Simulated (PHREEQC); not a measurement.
Part of a PHREEQC output (ion-association model, wateq4f.dat) (species under 1e-09 mol/kgw left out):

```
Initial solution 1.

-----------------------------Solution composition------------------------------

	Elements           Molality       Moles

	K                 4.630e-04   4.630e-04
	Na                1.040e-04   1.040e-04
	P                 6.100e-05   6.100e-05
	Si                5.200e-05   5.200e-05

----------------------------Description of solution----------------------------

                                       pH  =  10.588      Charge balance
                                       pe  =   4.000
                        Activity of water  =   1.000
                 Ionic strength (mol/kgw)  =   6.304e-04
                       Mass of water (kg)  =   1.000e+00
                 Total alkalinity (eq/kg)  =   5.060e-04
                       Temperature (°C)  =  25.00
                  Electrical balance (eq)  =  -2.034e-13
 Percent error, 100*(Cat-|An|)/(Cat+|An|)  =  -0.00
                               Iterations  =   7
                                  Total H  = 1.110131e+02
                                  Total O  = 5.550707e+01

----------------------------Distribution of species----------------------------

                                               Log       Log       Log    mole V
   Species          Molality    Activity  Molality  Activity     Gamma  cm³/mol

   OH-             3.992e-04   3.880e-04    -3.399    -3.411    -0.012     (0)
   H2O             5.551e+01   1.000e+00     1.744    -0.000     0.000     18.07
K             4.630e-04
   K+              4.630e-04   4.499e-04    -3.334    -3.347    -0.012     (0)
   KHPO4-          4.811e-08   4.677e-08    -7.318    -7.330    -0.012     (0)
Na            1.040e-04
   Na+             1.040e-04   1.011e-04    -3.983    -3.995    -0.012     (0)
   NaHPO4-         1.081e-08   1.051e-08    -7.966    -7.978    -0.012     (0)
P             6.100e-05
   HPO4-2          5.972e-05   5.332e-05    -4.224    -4.273    -0.049     (0)
   PO4-3           1.202e-06   9.316e-07    -5.920    -6.031    -0.111     (0)
   KHPO4-          4.811e-08   4.677e-08    -7.318    -7.330    -0.012     (0)
   H2PO4-          2.280e-08   2.216e-08    -7.642    -7.654    -0.012     (0)
   NaHPO4-         1.081e-08   1.051e-08    -7.966    -7.978    -0.012     (0)
Si            5.200e-05
   H3SiO4-         4.433e-05   4.309e-05    -4.353    -4.366    -0.012     (0)
   H4SiO4          7.539e-06   7.540e-06    -5.123    -5.123     0.000     (0)
   H2SiO4-2        1.272e-07   1.136e-07    -6.896    -6.945    -0.049     (0)

------------------------------Saturation indices-------------------------------

  Phase               SI** log IAP   log K(298 K,   1 atm)

  Chalcedony       -1.57     -5.12   -3.55  SiO2
  Cristobalite     -1.54     -5.12   -3.59  SiO2
  H2(g)           -29.18    -32.33   -3.15  H2
  H2O(g)           -1.51     -0.00    1.51  H2O
  O2(g)           -24.83    -27.73   -2.89  O2
  Quartz           -1.14     -5.12   -3.98  SiO2
  Silicagel        -2.10     -5.12   -3.02  SiO2
  SiO2(a)          -2.41     -5.12   -2.71  SiO2

**For a gas, SI = log10(fugacity). Fugacity = pressure * phi / 1 atm.
  For ideal gases, phi = 1.
```

Question: What share of the P does its main species hold, and what mean charge does dissolved P carry?

Answer: HPO4-2 holds 98 % of the P; over all its species the charge per P is -2.02.

Precipitation was switched off in this run. H3PO4, which wateq4f.dat lacks, is added to it with the constant of phreeqc.dat. Rows of some solids may be left out of the saturation table. The pe isn't typed and stays at its default of 4, so the indices of metals, sulfur and redox gases mean little.
